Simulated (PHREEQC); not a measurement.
Make-up at 65 °C: 0.0048 mol/kgw Zn(NO3)2 and 0.023 mol/kgw Fe(NO3)3. Closed to the air; pH follows from the charge balance.

The numbers come from PHREEQC with the ion-association model, phreeqc.dat.

### Question
Give the saturation index SI = log(IAP/K) of Hematite (Fe2O3), Goethite (FeOOH), before anything precipitates. Which could form?

### Answer
Hematite +11.45; Goethite +4.64. Supersaturated: Hematite, Goethite. (pH 1.84.)

Constants without temperature data keep their 25 °C values here.
